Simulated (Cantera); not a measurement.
Charge: 1 mol CuO, 3.1 mol CO, 0.72 mol N₂, 0.48 mol C, equilibrated at 10.0 mbar.

Equilibrium computed with Cantera from the NASA thermochemical tables; the gas is ideal and each condensed phase is pure. Candidate condensed phases: C, Cu, CuO, Cu₂O; 27 gas species. Rates play no part.

Q: At 1100 °C, list the 4 most abundant gas species with their mole fractions, and the condensed phases.

A: CO 0.712, N₂ 0.167, CO₂ 0.121, Cu 7.90e-5. Condensed: Cu(l).
